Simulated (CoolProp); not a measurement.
A simple Rankine cycle with isopentane: condensing at 312.15 K, boiler at 0.5 MPa, turbine inlet 371.8 K, turbine efficiency 0.85, pump efficiency 0.8, no recuperator. Each further row changes one setting.

Model: reference Helmholtz-energy equation of state, Lemmon 2006, in CoolProp. It is a short technical equation, of lower accuracy than the large ones.

```
case                             thermal efficiency (%)  net work (kJ/kg)  heat in (kJ/kg)  turbine exit temperature (K)  volume ratio over the turbine
-------------------------------  ----------------------  ----------------  ---------------  ----------------------------  -----------------------------
as stated                                           9.0              39.0              435                         345.5                           3.43
turbine inlet 391.8 K                               8.8              41.8              478                         366.1                           3.40
condensing temperature 304.15 K                    10.4              47.3              454                         340.4                           4.43
boiler pressure 0.35 MPa                            6.5              28.6              441                         353.8                           2.37
turbine efficiency 0.75                             7.9              34.3              435                         348.0                           3.46
```
